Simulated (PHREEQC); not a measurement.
PHREEQC input (ion-association model, phreeqc.dat):

```
SOLUTION 1
  temp 75
  units mmol/kgw
  pH 7 charge
  S(6) 13.92
  Zn 4.3
  Na 19
  Mn(2) 0.12
END
```

Output (species under 1e-08 mol/kgw left out):

```
Initial solution 1.

-----------------------------Solution composition------------------------------

	Elements           Molality       Moles

	Mn(2)             1.200e-04   1.200e-04
	Na                1.900e-02   1.900e-02
	S(6)              1.392e-02   1.392e-02
	Zn                4.300e-03   4.300e-03

----------------------------Description of solution----------------------------

                                       pH  =   5.475      Charge balance
                                       pe  =   4.000
    Specific Conductance (µS/cm,  75°C)  = 5605
                        Density (g/cm³)  =   0.97669
                               Volume (L)  =   1.02597
                        Activity of water  =   0.999
                 Ionic strength (mol/kgw)  =   3.679e-02
                       Mass of water (kg)  =   1.000e+00
                 Total alkalinity (eq/kg)  =  -1.098e-17
                       Temperature (°C)  =  75.00
                  Electrical balance (eq)  =  -7.030e-19
 Percent error, 100*(Cat-|An|)/(Cat+|An|)  =  -0.00
                               Iterations  =   6
                                  Total H  = 1.110125e+02
                                  Total O  = 5.556191e+01

----------------------------Distribution of species----------------------------

                                               Log       Log       Log    mole V
   Species          Molality    Activity  Molality  Activity     Gamma  cm³/mol

   H+              3.920e-06   3.349e-06    -5.407    -5.475    -0.068      0.00
   OH-             7.506e-08   6.125e-08    -7.125    -7.213    -0.088     -4.15
   H2O             5.551e+01   9.994e-01     1.744    -0.000     0.000     18.48
Mn(2)         1.200e-04
   MnSO4           6.048e-05   6.099e-05    -4.218    -4.215     0.004      9.66
   Mn+2            5.951e-05   2.901e-05    -4.225    -4.537    -0.312    -19.56
Na            1.900e-02
   Na+             1.837e-02   1.519e-02    -1.736    -1.818    -0.083      0.23
   NaSO4-          6.274e-04   5.216e-04    -3.202    -3.283    -0.080     11.36
S(6)          1.392e-02
   SO4-2           1.113e-02   5.223e-03    -1.953    -2.282    -0.329     16.30
   ZnSO4           1.844e-03   1.860e-03    -2.734    -2.731     0.004     17.05
   NaSO4-          6.274e-04   5.216e-04    -3.202    -3.283    -0.080     11.36
   Zn(SO4)2-2      1.238e-04   5.678e-05    -3.907    -4.246    -0.338     12.25
   MnSO4           6.048e-05   6.099e-05    -4.218    -4.215     0.004      9.66
   HSO4-           7.347e-06   6.046e-06    -5.134    -5.219    -0.085     41.57
Zn            4.300e-03
   Zn+2            2.321e-03   1.092e-03    -2.634    -2.962    -0.327    -27.68
   ZnSO4           1.844e-03   1.860e-03    -2.734    -2.731     0.004     17.05
   Zn(SO4)2-2      1.238e-04   5.678e-05    -3.907    -4.246    -0.338     12.25
   ZnOH+           1.118e-05   9.201e-06    -4.952    -5.036    -0.085     (0)

------------------------------Saturation indices-------------------------------

  Phase               SI** log IAP   log K(348 K,   1 atm)

  H2(g)           -19.15    -22.29   -3.13  H2
  H2O(g)           -0.42     -0.00    0.42  H2O
  Hausmannite     -12.25     38.19   50.44  Mn3O4
  Manganite        -9.45     15.89   25.34  MnOOH
  O2(g)           -30.89    -33.99   -3.10  O2
  Pyrochroite      -8.79      6.41   15.20  Mn(OH)2
  Pyrolusite       -9.16     25.36   34.53  MnO2:H2O
  Zn(OH)2(e)       -3.51      7.99   11.50  Zn(OH)2

**For a gas, SI = log10(fugacity). Fugacity = pressure * phi / 1 atm.
  For ideal gases, phi = 1.
```

Precipitation was switched off in this run. At this temperature some constants are extrapolated from 25 °C, and those without enthalpy data are left unchanged. Rows of some solids may be left out of the saturation table. The pe isn't typed and stays at its default of 4, so the indices of metals, sulfur and redox gases mean little. Solids whose constants lack an enthalpy keep their 25 °C log K in the table.
